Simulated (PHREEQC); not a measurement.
## Acid rinse or clean: an equilibrium model

A solution holds 22 mmol/kgw HBr, 0.091 mmol/kgw NiCl2 and 5.1 mmol/kgw MgCl2, at 20 °C. Closed to the air; pH follows from the charge balance.

All values are PHREEQC results (ion-association model, wateq4f.dat), not measurements.

Each row changes one thing in this solution. No solid was allowed to form.

```
case                                          pH  Ni+2 (mol/kgw)  NiBr+ (mol/kgw)  NiCl+ (mol/kgw)  SI of Brucite (Mg(OH)2)
------------------------------------------  ----  --------------  ---------------  ---------------  -----------------------
as made                                     1.72         8.69e-5          2.99e-6          1.11e-6                   -16.32
NiCl2 from 9.1e-05 to 0.0001 mol/kgw        1.72         9.55e-5              ___              ___                   -16.32
diluted 100-fold with water                 3.67         9.09e-7         5.79e-10         2.17e-10                   -14.18
HBr replaced by CaBr2 at the same molality  6.88         8.54e-5          4.73e-6              ___                    -6.08
diluted 5-fold with water                   2.39             ___          1.74e-7          6.52e-8                   -15.54
0.0015 mol/kgw LiOH added                   1.75         8.69e-5          2.99e-6          1.11e-6                   -16.25
temperature from 20 to 80 °C                1.73         8.72e-5              ___          1.02e-6                   -12.90
```

Question: Fill in the missing entries.

Answer: 
- NiCl2 from 9.1e-05 to 0.0001 mol/kgw, NiBr+ (mol/kgw): 3.28e-6
- NiCl2 from 9.1e-05 to 0.0001 mol/kgw, NiCl+ (mol/kgw): 1.22e-6
- HBr replaced by CaBr2 at the same molality, NiCl+ (mol/kgw): 8.71e-7
- diluted 5-fold with water, Ni+2 (mol/kgw): 1.80e-5
- temperature from 20 to 80 °C, NiBr+ (mol/kgw): 2.74e-6

In wateq4f.dat the enthalpy of Ni(OH)2 has the wrong sign, so its saturation index can't be trusted away from 25 °C. At this temperature some constants are extrapolated from 25 °C, and those without enthalpy data are left unchanged.
